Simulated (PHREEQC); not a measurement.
PHREEQC input (ion-association model, wateq4f.dat):

```
SOLUTION 1
  temp 25
  units mol/kgw
  pH 7 charge
  Na 0.087
  C(4) 0.013
END
```

Output (species under 1e-12 mol/kgw left out):

```
Initial solution 1.

-----------------------------Solution composition------------------------------

	Elements           Molality       Moles

	C(4)              1.300e-02   1.300e-02
	Na                8.700e-02   8.700e-02

----------------------------Description of solution----------------------------

                                       pH  =  12.672      Charge balance
                                       pe  =   4.000
                        Activity of water  =   0.997
                 Ionic strength (mol/kgw)  =   9.020e-02
                       Mass of water (kg)  =   1.000e+00
                 Total alkalinity (eq/kg)  =   8.700e-02
                       Total CO2 (mol/kg)  =   1.300e-02
                       Temperature (°C)  =  25.00
                  Electrical balance (eq)  =  -2.609e-11
 Percent error, 100*(Cat-|An|)/(Cat+|An|)  =  -0.00
                               Iterations  =   9
                                  Total H  = 1.110735e+02
                                  Total O  = 5.560624e+01

----------------------------Distribution of species----------------------------

                                               Log       Log       Log    mole V
   Species          Molality    Activity  Molality  Activity     Gamma  cm³/mol

   OH-             6.102e-02   4.695e-02    -1.215    -1.328    -0.114     (0)
   H2O             5.551e+01   9.973e-01     1.744    -0.001     0.000     18.07
C(4)          1.300e-02
   CO3-2           8.090e-03   3.222e-03    -2.092    -2.492    -0.400     (0)
   NaCO3-          4.891e-03   3.886e-03    -2.311    -2.410    -0.100     (0)
   HCO3-           1.839e-05   1.461e-05    -4.735    -4.835    -0.100     (0)
   NaHCO3          5.213e-07   5.322e-07    -6.283    -6.274     0.009     (0)
   CO2             6.862e-12   7.006e-12   -11.164   -11.155     0.009     (0)
Na            8.700e-02
   Na+             8.211e-02   6.476e-02    -1.086    -1.189    -0.103     (0)
   NaCO3-          4.891e-03   3.886e-03    -2.311    -2.410    -0.100     (0)
   NaHCO3          5.213e-07   5.322e-07    -6.283    -6.274     0.009     (0)

------------------------------Saturation indices-------------------------------

  Phase               SI** log IAP   log K(298 K,   1 atm)

  CO2(g)           -9.69    -11.15   -1.47  CO2
  H2(g)           -33.34    -36.49   -3.15  H2
  H2O(g)           -1.51     -0.00    1.51  H2O
  Nahcolite        -5.48     -6.02   -0.55  NaHCO3
  Natron           -3.57     -4.88   -1.31  Na2CO3:10H2O
  O2(g)           -16.50    -19.39   -2.89  O2
  Thermonatrite    -5.00     -4.87    0.12  Na2CO3:H2O
  Trona           -10.10    -10.90   -0.80  NaHCO3:Na2CO3:2H2O

**For a gas, SI = log10(fugacity). Fugacity = pressure * phi / 1 atm.
  For ideal gases, phi = 1.
```

Precipitation was switched off in this run. Rows of some solids may be left out of the saturation table. The pe isn't typed and stays at its default of 4, so the indices of metals, sulfur and redox gases mean little.
